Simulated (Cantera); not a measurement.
A perfectly stirred reactor is fed with 2.71 % CH3OH, 0.513 % O2, 96.8 % N2, equivalence ratio 7.9, at 18.8 atm; it is held at 1523 K, and followed from long to short residence time.

Model: GRI-Mech 3.0 (53 species, 325 reactions), integrated in Cantera. GRI-Mech 3.0 was tuned for natural gas; its chemistry of methanol as a main component is partial and can be far from experiment. The pressure lies above the range GRI-Mech 3.0 was tuned for (to about 10 atm).

x: mole fraction; the columns are a selection and need not sum to one.

| τ (s) | x CH3OH | x O2 | x H2O2 | x NO | x CH2CO | x CH4 | x C2H4 |
|---|---|---|---|---|---|---|---|
| 9.6 | 7.51e-7 | 2.61e-6 | 1.67e-11 | 8.27e-12 | 4.20e-8 | 0.00135 | 2.59e-5 |
| 1.5 | 3.98e-6 | 1.37e-5 | 1.06e-10 | 3.64e-11 | 9.95e-8 | 0.00136 | 2.07e-5 |
| 0.23 | [?] | [?] | 6.47e-10 | 1.55e-10 | 1.61e-7 | [?] | [?] |
| 0.036 | [?] | [?] | [?] | 4.47e-10 | 1.55e-7 | [?] | [?] |
| 0.0056 | 6.52e-5 | 0.000188 | 1.66e-8 | 1.55e-9 | 3.12e-7 | 0.000248 | 1.83e-6 |
| 0.00086 | 0.000256 | 0.000525 | 1.13e-7 | 5.57e-9 | 9.25e-7 | 0.000293 | 1.75e-6 |
| 0.00013 | 0.00213 | 0.00125 | 2.35e-6 | 5.14e-9 | 3.11e-6 | 0.000187 | 5.70e-7 |

Problem. Fill in the missing entries.

Solution. 
- 0.23, x CH3OH: 1.26e-5
- 0.23, x O2: 4.13e-5
- 0.23, x CH4: 0.000734
- 0.23, x C2H4: 8.05e-6
- 0.036, x CH3OH: 2.41e-5
- 0.036, x O2: 7.64e-5
- 0.036, x H2O2: 3.31e-9
- 0.036, x CH4: 0.000281
- 0.036, x C2H4: 2.50e-6
